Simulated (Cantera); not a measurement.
## CH₄ + CO₂ + N₂ (carbon deposition, reforming and gasification)

Charge: 1 mol CH₄, 0.49 mol CO₂, 0.17 mol N₂, at 670 Pa.

Cantera equilibrium calculation (NASA polynomials, part measured and part estimated; ideal gas, pure solids and liquids). Candidate condensed phases: C, C₆H₆, C₇H₈, C₈H₁₈, H₂O; 136 gas species. Kinetics and transport are ignored.

```tsv
T (K)	x H₂	x CO	x N₂	x H	n C(graphite)
1248	0.635	0.311	0.0540	4.55e-6	0.510
1348	0.635	0.311	0.0539	2.25e-5	0.510
1448	0.635	0.311	0.0539	8.97e-5	0.510
1548	0.635	0.311	0.0538	0.000300	0.509
1648	0.634	0.311	0.0537	0.000866	0.508
1748	0.633	0.311	0.0535	0.00222	0.507
1848	0.630	0.310	0.0531	0.00514	0.504
1948	0.625	0.309	0.0525	0.0109	0.501
2048	0.615	0.308	0.0517	0.0215	0.495
2148	0.599	0.305	0.0505	0.0394	0.487
```
x: gas mole fraction; n: condensed amount in mol.

From 1248 K to 2148 K the condensed part is C(graphite). The main C-bearing gas is CO throughout.
